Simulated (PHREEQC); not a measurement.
Predominance of Cu at 25 °C: total Cu 5e-06 mol/kgw, in an inert sodium salt; pH is set by adding NaOH or an inert acid, and the ionic strength runs from 0.010 to 0.15 mol/kgw over the map. No CO2 enters from the air. The second axis is pe, inside the stability field of water, with full redox equilibrium. Only these solids could form: Tenorite, CuMetal, Cuprite.  Each point names the form that holds most of the Cu.

Model: ion-association model, wateq4f.dat, run in PHREEQC.

Task: Which form predominates at each of these points? (1) pH 9, pe 5 (Eh 0.30 V); (2) pH 10, pe -6 (Eh -0.35 V); (3) pH 9, pe 10 (Eh 0.59 V); (4) pH 7, pe 2 (Eh 0.12 V); (5) pH 3, pe 14 (Eh 0.83 V).

Result: (1) Tenorite (solid); (2) CuMetal (solid); (3) Tenorite (solid); (4) Cuprite (solid); (5) Cu+2.

Phases and species missing from the database can't appear, and slow reactions may keep a real system off this map.
